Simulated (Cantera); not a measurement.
Premixed flame

A freely propagating, adiabatic, planar premixed flame of C₂H₄ : O₂ : N₂ = 1.3 : 4.05 : 15.2 (molar parts), equivalence ratio 0.96, unburnt at 675 K and 0.132 atm; mixture-averaged transport, grid criteria slope 0.08 and curve 0.16, no radiation.

Detailed kinetics in Cantera: GRI-Mech 3.0 (53 species, 325 reactions). GRI-Mech 3.0 was tuned for natural gas; its chemistry of ethylene as a main component is partial and can be far from experiment. Burning velocities carry a grid error of a few per cent, more on coarse grids.

| z (mm) | T (K) | u (m/s) | x C₂H₄ | x O₂ | x CH₃ | x H₂O₂ | x NO₂ | x C₂H₂ |
|---|---|---|---|---|---|---|---|---|
| -4.97 | 675 | 3.75 | 0.0633 | 0.197 | <1e-8 | <1e-8 | <1e-8 | <1e-8 |
| -3.31 | 675 | 3.75 | 0.0632 | 0.197 | 1.69e-7 | 3.75e-8 | <1e-8 | 1.91e-8 |
| -2.48 | 676 | 3.76 | 0.0632 | 0.197 | 1.12e-6 | 3.12e-7 | <1e-8 | 1.88e-7 |
| -1.66 | 683 | 3.81 | 0.0628 | 0.196 | 1.30e-5 | 4.14e-6 | <1e-8 | 4.00e-6 |
| -0.828 | 888 | 5.03 | 0.0540 | 0.177 | 0.000418 | 3.94e-5 | <1e-8 | 0.000304 |
| -0.414 | 1264 | 7.31 | 0.0337 | 0.141 | 0.00102 | 4.21e-5 | <1e-8 | 0.00158 |
| 0 | 1662 | 9.81 | 0.00987 | 0.0969 | 0.00108 | 2.70e-6 | <1e-8 | 0.00275 |
| 0.414 | 1882 | 11.2 | 0.00102 | 0.0664 | 0.000314 | 2.47e-7 | <1e-8 | 0.000891 |
| 0.828 | 1939 | 11.6 | 4.21e-5 | 0.0518 | 3.03e-5 | 6.07e-8 | <1e-8 | 6.53e-5 |
| 1.66 | 1962 | 11.7 | 3.63e-8 | 0.0420 | 1.42e-7 | 4.66e-8 | <1e-8 | 8.93e-8 |
| 3.31 | 1982 | 11.7 | <1e-8 | 0.0371 | <1e-8 | 4.38e-8 | <1e-8 | <1e-8 |
| 6.63 | 2004 | 11.8 | <1e-8 | 0.0352 | <1e-8 | 4.07e-8 | <1e-8 | <1e-8 |
| 13.3 | 2034 | 12.0 | <1e-8 | 0.0344 | <1e-8 | 3.67e-8 | <1e-8 | <1e-8 |
x: mole fraction of selected species; z is measured from the peak of heat release.

```
Property                    Result
------------------------  --------
laminar burning velocity  375 cm/s
thermal thickness          1.66 mm
peak x(CH₃)                0.00122
peak x(H₂O₂)               5.02e-5
peak x(C₂H₂)               0.00280
grid points                    173
```
